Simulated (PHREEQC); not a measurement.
Part of a PHREEQC output (ion-association model, wateq4f.dat) (species under 1e-09 mol/kgw left out):

```
Initial solution 1.

-----------------------------Solution composition------------------------------

	Elements           Molality       Moles

	Se(4)             6.800e-02   6.800e-02

----------------------------Description of solution----------------------------

                                       pH  =   1.994      Charge balance
                                       pe  =   4.000
                        Activity of water  =   0.999
                 Ionic strength (mol/kgw)  =   1.114e-02
                       Mass of water (kg)  =   1.000e+00
                 Total alkalinity (eq/kg)  =  -1.360e-01
                       Temperature (°C)  =  25.00
                  Electrical balance (eq)  =  -3.176e-17
 Percent error, 100*(Cat-|An|)/(Cat+|An|)  =  -0.00
                               Iterations  =   8
                                  Total H  = 1.111484e+02
                                  Total O  = 5.571022e+01

----------------------------Distribution of species----------------------------

                                               Log       Log       Log    mole V
   Species          Molality    Activity  Molality  Activity     Gamma  cm³/mol

   H+              1.114e-02   1.014e-02    -1.953    -1.994    -0.041      0.00
   H2O             5.551e+01   9.987e-01     1.744    -0.001     0.000     18.07
Se(4)         6.800e-02
   H2SeO3          5.686e-02   5.700e-02    -1.245    -1.244     0.001     (0)
   HSeO3-          1.114e-02   9.999e-03    -1.953    -2.000    -0.047     (0)
   SeO3-2          4.808e-09   3.119e-09    -8.318    -8.506    -0.188     (0)

------------------------------Saturation indices-------------------------------

  Phase               SI** log IAP   log K(298 K,   1 atm)

  H2(g)           -11.99    -15.14   -3.15  H2
  H2O(g)           -1.51     -0.00    1.51  H2O
  O2(g)           -59.21    -62.10   -2.89  O2
  SeO2             -4.11    -12.49   -8.38  SeO2

**For a gas, SI = log10(fugacity). Fugacity = pressure * phi / 1 atm.
  For ideal gases, phi = 1.
```

Q: What share of the Se does its main species hold, and what mean charge does dissolved Se carry?

A: H2SeO3 holds 84 % of the Se; over all its species the charge per Se is -0.16.

No solid was allowed to form. Rows of some solids may be left out of the saturation table. The pe isn't typed and stays at its default of 4, so the indices of metals, sulfur and redox gases mean little.
